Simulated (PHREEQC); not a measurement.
**Nickel, zinc or cadmium bath: speciation**

A solution holds 4.9 mmol/kgw NiCl2 and 77 mmol/kgw FeSO4, at 50 °C. Closed to the air; pH follows from the charge balance.

All values are PHREEQC results (ion-association model, wateq4f.dat), not measurements.

### Question
Give the saturation index SI = log(IAP/K) of Melanterite (FeSO4:7H2O), Morenosite (NiSO4:7H2O), before anything precipitates. Which could form?

### Answer
Melanterite -1.89; Morenosite -2.84. All of them are undersaturated. (pH 5.57.)

Away from 25 °C the constants follow the database's enthalpies or fits; those with neither stay at their 25 °C values.
